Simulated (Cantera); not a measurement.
Feed: 1 mol SiH4, a varied amount of C2H2, 900 mol H2, held at 1.33 mbar.

Equilibrium computed with Cantera from the NASA thermochemical tables; the gas is ideal and each condensed phase is pure. Candidate condensed phases: C, C6H6, C7H8, C8H18, Si, SiC; 87 gas species. Mutual solubility and eutectic melting of coexisting phases are not modelled. Rates play no part.

Question: What condenses at these points (T in K, n(C2H2) in mol): (1350, 0.31); (1800, 0.31); (1350, 0.62); (1200, 0.36); (1575, 0.27); (1350, 0.22)?

Answer: 
```
T (K)  n(C2H2) in mol  condensed phases  Si condensed (%)
-----  --------------  ----------------  ----------------
1350             0.31          Si + SiC             100.0
1800             0.31               SiC              60.9
1350             0.62           C + SiC             100.0
1200             0.36          Si + SiC             100.0
1575             0.27          Si + SiC              95.4
1350             0.22          Si + SiC             100.0
```
